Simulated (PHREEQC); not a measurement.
Synthetic water in mg/kgw, 55 °C, pH 2.24, pe 8.8: Na 419; K 475; Ca 223; Mg 140; Cl 164; S(6) as SO4 3820; Ba 2.75; Cu(2) 30.8; Pb 87.6; Si as SiO2 40.8; Al 0.74; Mn(2) 16.7.

Valence states are taken as typed.

Equilibrium calculation in PHREEQC: ion-association model, phreeqc.dat.

Q: Give the saturation index SI = log(IAP/K) of Quartz (SiO2), Sylvite (KCl), before anything precipitates. Which could form?

A: Quartz +0.42; Sylvite -5.55. Supersaturated: Quartz. (pH 2.24.)

Constants without temperature data keep their 25 °C values here.

A positive SI says that a solid can form, not how fast.
